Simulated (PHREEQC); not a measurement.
# Acid rinse or clean: speciation

Solution (25 °C): 0.0019 mol HCl, 0.053 mol AlCl3 and 0.2 mol MnSO4 per kg of water. Closed to the air; pH follows from the charge balance.

Computed with PHREEQC (ion-association model, phreeqc.dat).

Problem. Give the saturation index SI = log(IAP/K) of Gibbsite (Al(OH)3), Al(OH)3(a) (Al(OH)3), before anything precipitates. Which could form?

Solution. Gibbsite -1.78; Al(OH)3(a) -4.47. All of them are undersaturated. (pH 3.22.)

A positive SI says that a solid can form, not how fast.
